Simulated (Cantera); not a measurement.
An isothermal, constant-pressure homogeneous reactor starts with C2H4 : O2 : N2 = 0.0079 : 0.0028 : 1 (molar parts), equivalence ratio 8.5, at 1598 K and 1.01 bar. Integrator tolerance rtol = 1e-08.

Cantera simulation using GRI-Mech 3.0 (53 species, 325 reactions); the numbers are that mechanism's predictions, not measurements. GRI-Mech 3.0 was tuned for natural gas; its chemistry of ethylene as a main component is partial and can be far from experiment. GRI-Mech 3.0 stops at C3 and has no aromatics, soot or wall deposition, so with more carbon than oxygen in the feed, carbon stays in small species such as C2H2 where larger ones or solid carbon would form.

Question: What does this change do: temperature 1598 to 1073 K?

Answer: 
```tsv
quantity	before	after
x(C2H4) at 6.00 s	5.62e-6 (gas-phase equilibrium 3.72e-7)	0.00367 (gas-phase equilibrium 0.000194)
x(O2) at 6.00 s	<1e-12 (gas-phase equilibrium <1e-12)	3.11e-7 (gas-phase equilibrium <1e-12)
x(C2H) at 6.00 s	1.07e-8 (gas-phase equilibrium 5.40e-10)	<1e-12 (gas-phase equilibrium <1e-12)
x(H2O2) at 6.00 s	<1e-12 (gas-phase equilibrium <1e-12)	1.03e-12 (gas-phase equilibrium <1e-12)
x(CH3) at 6.00 s	3.00e-6 (gas-phase equilibrium 6.37e-8)	4.66e-8 (gas-phase equilibrium 1.27e-8)
x(NO2) at 6.00 s	<1e-12 (gas-phase equilibrium <1e-12)	<1e-12 (gas-phase equilibrium <1e-12)
```
